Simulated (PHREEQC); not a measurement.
Part of a PHREEQC output (ion-association model, phreeqc.dat) (species under 1e-09 mol/kgw left out):

```
Initial solution 1.

-----------------------------Solution composition------------------------------

	Elements           Molality       Moles

	Cl                1.360e-02   1.360e-02
	K                 1.360e-02   1.360e-02
	S(6)              4.400e-02   4.400e-02
	Zn                4.400e-02   4.400e-02

----------------------------Description of solution----------------------------

                                       pH  =   5.572      Charge balance
                                       pe  =   4.000
    Specific Conductance (µS/cm,  25°C)  = 5839
                        Density (g/cm³)  =   1.00471
                               Volume (L)  =   1.00339
                        Activity of water  =   0.998
                 Ionic strength (mol/kgw)  =   1.123e-01
                       Mass of water (kg)  =   1.000e+00
                 Total alkalinity (eq/kg)  =   8.731e-16
                       Temperature (°C)  =  25.00
                  Electrical balance (eq)  =  -4.778e-13
 Percent error, 100*(Cat-|An|)/(Cat+|An|)  =  -0.00
                               Iterations  =  11
                                  Total H  = 1.110124e+02
                                  Total O  = 5.568222e+01

----------------------------Distribution of species----------------------------

                                               Log       Log       Log    mole V
   Species          Molality    Activity  Molality  Activity     Gamma  cm³/mol

   H+              3.265e-06   2.679e-06    -5.486    -5.572    -0.086      0.00
   OH-             5.011e-09   3.772e-09    -8.300    -8.423    -0.123     -3.70
   H2O             5.551e+01   9.984e-01     1.744    -0.001     0.000     18.07
Cl            1.360e-02
   Cl-             1.327e-02   1.006e-02    -1.877    -1.997    -0.120     18.36
   ZnCl+           3.205e-04   2.439e-04    -3.494    -3.613    -0.119    -14.11
   ZnCl2           2.504e-06   2.570e-06    -5.601    -5.590     0.011    102.03
   ZnOHCl          1.089e-06   1.118e-06    -5.963    -5.952     0.011     (0)
   ZnCl3-          3.814e-08   2.902e-08    -7.419    -7.537    -0.119     16.40
K             1.360e-02
   K+              1.292e-02   9.762e-03    -1.889    -2.010    -0.122      9.26
   KSO4-           6.810e-04   5.320e-04    -3.167    -3.274    -0.107     34.39
S(6)          4.400e-02
   SO4-2           2.163e-02   7.757e-03    -1.665    -2.110    -0.445     15.66
   ZnSO4           1.595e-02   1.637e-02    -1.797    -1.786     0.011     21.71
   Zn(SO4)2-2      2.865e-03   1.032e-03    -2.543    -2.986    -0.443    -11.16
   KSO4-           6.810e-04   5.320e-04    -3.167    -3.274    -0.107     34.39
   HSO4-           2.608e-06   2.021e-06    -5.584    -5.695    -0.111     40.55
Zn            4.400e-02
   Zn+2            2.485e-02   9.004e-03    -1.605    -2.046    -0.441    -24.65
   ZnSO4           1.595e-02   1.637e-02    -1.797    -1.786     0.011     21.71
   Zn(SO4)2-2      2.865e-03   1.032e-03    -2.543    -2.986    -0.443    -11.16
   ZnCl+           3.205e-04   2.439e-04    -3.494    -3.613    -0.119    -14.11
   ZnOH+           4.748e-06   3.679e-06    -5.323    -5.434    -0.111     (0)
   ZnCl2           2.504e-06   2.570e-06    -5.601    -5.590     0.011    102.03
   ZnOHCl          1.089e-06   1.118e-06    -5.963    -5.952     0.011     (0)
   ZnCl3-          3.814e-08   2.902e-08    -7.419    -7.537    -0.119     16.40
   Zn(OH)2         1.534e-08   1.574e-08    -7.814    -7.803     0.011     (0)

------------------------------Saturation indices-------------------------------

  Phase               SI** log IAP   log K(298 K,   1 atm)

  H2(g)           -19.19    -22.29   -3.10  H2
  H2O(g)           -1.50     -0.00    1.50  H2O
  O2(g)           -44.90    -47.79   -2.89  O2
  Sylvite          -4.91     -4.01    0.90  KCl
  Zn(OH)2(e)       -2.40      9.10   11.50  Zn(OH)2

**For a gas, SI = log10(fugacity). Fugacity = pressure * phi / 1 atm.
  For ideal gases, phi = 1.
```

### Question
What share of the S does its main species hold, and what mean charge does dissolved S carry?

### Answer
SO4-2 holds 49 % of the S; over all its species the charge per S is -1.13.

This is a speciation only: nothing precipitates in the calculation. Complexes and solids missing from the database can't appear. Rows of some solids may be left out of the saturation table. The pe isn't typed and stays at its default of 4, so the indices of metals, sulfur and redox gases mean little. The printed conductance leaves out ions that have no diffusion coefficient in the database.
